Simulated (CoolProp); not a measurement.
A simple Rankine cycle with R1234ze(E): condensing at 314.15 K, boiler at 2.16 MPa, turbine inlet 419 K, turbine efficiency 0.75, pump efficiency 0.6, no recuperator. Each further row changes one setting.

The numbers come from the reference Helmholtz-energy equation of state, Thol 2016 in CoolProp.

| case | thermal efficiency (%) | net work (kJ/kg) | heat in (kJ/kg) | turbine exit temperature (K) | volume ratio over the turbine |
|---|---|---|---|---|---|
| as stated | 7.0 | 17.4 | 250 | 389.3 | 2.82 |
| condensing temperature 306.15 K | 8.2 | (withheld) | 261 | (withheld) | (withheld) |
| boiler pressure 1.51 MPa | 4.7 | 12.1 | 257 | 401.0 | 1.93 |
| turbine efficiency 0.65 | 5.9 | 14.8 | 250 | 391.8 | 2.84 |

What belongs in the gaps?


- condensing temperature 306.15 K, net work (kJ/kg): 21.5
- condensing temperature 306.15 K, turbine exit temperature (K): 383.7
- condensing temperature 306.15 K, volume ratio over the turbine: 3.52
